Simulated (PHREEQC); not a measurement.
Predominance of Mn at 25 °C: total Mn 3e-06 mol/kgw, in an inert sodium salt; pH is set by adding NaOH or an inert acid, and the ionic strength runs from 0.10 to 0.49 mol/kgw over the map. No CO2 enters from the air. The second axis is log10 of total C(4) in mol/kgw; Mn is present as Mn(2), closed to oxygen. Only these solids could form: Rhodochrosite, Pyrochroite.  Each point names the form that holds most of the Mn.

Model: ion-association model, wateq4f.dat, run in PHREEQC.

```
log total C(4) | pH from 2 to 12 in steps of 0.62
    -1 | 1  1  1  1  1  1  1  4  4  2  2  2  2  2  2  2  2
 -1.42 | 1  1  1  1  1  1  1  1  1  2  2  2  2  2  2  2  2
 -1.83 | 1  1  1  1  1  1  1  1  1  1  2  2  2  2  2  2  3
 -2.25 | 1  1  1  1  1  1  1  1  1  1  2  2  2  2  2  2  3
 -2.67 | 1  1  1  1  1  1  1  1  1  1  1  2  2  2  2  2  3
 -3.08 | 1  1  1  1  1  1  1  1  1  1  1  2  2  2  2  3  3
  -3.5 | 1  1  1  1  1  1  1  1  1  1  1  1  2  2  2  3  3
 -3.92 | 1  1  1  1  1  1  1  1  1  1  1  1  1  2  2  3  3
 -4.33 | 1  1  1  1  1  1  1  1  1  1  1  1  1  1  1  3  3
 -4.75 | 1  1  1  1  1  1  1  1  1  1  1  1  1  1  1  3  3
 -5.17 | 1  1  1  1  1  1  1  1  1  1  1  1  1  1  1  3  3
 -5.58 | 1  1  1  1  1  1  1  1  1  1  1  1  1  1  1  3  3
    -6 | 1  1  1  1  1  1  1  1  1  1  1  1  1  1  1  3  3
```

Key: 1 = Mn+2, 2 = Rhodochrosite (solid), 3 = Pyrochroite (solid), 4 = MnHCO3+.

Phases and species missing from the database can't appear, and slow reactions may keep a real system off this map.
